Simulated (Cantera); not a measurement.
Predominance diagram of Cu at 725 K against the partial pressures of O₂ and H₂O (log10, bar). Standard-state values (1 bar) from the NASA 1993 polynomials, evaluated with Cantera. Candidates: Cu(s), CuO(s), Cu(OH)₂(s), Cu₂O(s). Only these pure phases compete in this equilibrium. 

```
log p(H₂O) \ log p(O₂)
        columns: -61, -57.8, -54.6, -51.4, -48.2, -44.9, -41.7, -38.5, -35.3, -32.1, -28.9, -25.7, -22.5, -19.3, -16.1, -12.8, -9.6, -6.4, -3.2, 0
      0  A A A A A A A A A A B B B B C C C D D D
   -2.5  A A A A A A A A B B B B B B C C C D D D
   -4.9  A A A A A A A B B B B B B B C C C D D D
   -7.4  A A A A A B B B B B B B B B C C C D D D
   -9.8  A A A B B B B B B B B B B B C C C D D D
  -12.3  A A B B B B B B B B B B B B C C C D D D
  -14.7  B B B B B B B B B B B B B B C C C D D D
  -17.2  B B B B B B B B B B B B B B C C C D D D
  -19.6  B B B B B B B B B B B B B B C C C D D D
  -22.1  B B B B B B B B B B B B B B C C C D D D
  -24.5  B B B B B B B B B B B B B B C C C D D D
    -27  B B B B B B B B B B B B B B C C C D D D
```

A: out of reach (another gas would pass 10 bar, or a non-metal would condense); B: Cu(s); C: Cu₂O(s); D: CuO(s).
